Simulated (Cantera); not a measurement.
Standard-state values (1 bar) from the NASA 1993 polynomials, evaluated with Cantera. Values are per mole of reaction as written; species without (g) are pure solids or liquids, kept so even where they would boil at 1 bar.

a) 2 Pb + O₂(g) = 2 PbO
b) 0.8 V + O₂(g) = 0.4 V₂O₅
c) 2 Mg + O₂(g) = 2 MgO

Question: Order these by ΔG° at 1098 K, most negative first.

Answer: c (-964 kJ), b (-438 kJ), a (-219 kJ)
